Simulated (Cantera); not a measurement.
An adiabatic, constant-pressure homogeneous reactor starts with C₂H₄ : O₂ : N₂ = 1 : 6.52 : 24.5 (molar parts), equivalence ratio 0.46, at 1800 K and 0.740 bar.

Model: GRI-Mech 3.0 (53 species, 325 reactions), integrated in Cantera. GRI-Mech 3.0 was tuned for natural gas; its chemistry of ethylene as a main component is partial and can be far from experiment.

x: mole fraction; the columns are a selection and need not sum to one.

```csv
t (s),T (K),x C₂H₄,x O₂,x CH₃,x H₂O₂,x N₂O,x NO
2.00e-6,1800,0.0312,0.204,2.56e-7,1.88e-12,9.34e-12,<1e-12
6.50e-6,1799,0.0311,0.204,9.29e-6,(withheld),8.62e-11,3.11e-12
2.11e-5,2072,0.00384,0.157,0.000824,(withheld),5.19e-8,6.08e-7
6.86e-5,2314,<1e-12,0.105,<1e-12,(withheld),2.68e-7,5.74e-5
0.000223,2435,<1e-12,0.106,<1e-12,(withheld),3.53e-7,0.000352
0.000724,2580,<1e-12,0.106,<1e-12,(withheld),6.10e-7,0.00168
0.00235,2614,<1e-12,0.105,<1e-12,1.28e-7,7.36e-7,0.00582
0.00765,2605,<1e-12,0.101,<1e-12,1.25e-7,7.94e-7,0.0136
0.0248,2599,<1e-12,0.0989,<1e-12,1.23e-7,8.44e-7,0.0180
0.0807,2599,<1e-12,0.0988,<1e-12,1.23e-7,8.46e-7,0.0182
0.262,2599,<1e-12,0.0988,<1e-12,1.23e-7,8.46e-7,0.0182
0.852,2599,<1e-12,0.0988,<1e-12,1.23e-7,8.46e-7,0.0182
2.77,2599,<1e-12,0.0988,<1e-12,1.23e-7,8.46e-7,0.0182
9.00,2599,<1e-12,0.0988,<1e-12,1.23e-7,8.46e-7,0.0182
```

Q: Fill in the missing entries.

A: 
- 6.50e-6, x H₂O₂: 2.84e-9
- 2.11e-5, x H₂O₂: 1.68e-6
- 6.86e-5, x H₂O₂: 7.53e-8
- 0.000223, x H₂O₂: 6.66e-8
- 0.000724, x H₂O₂: 1.00e-7
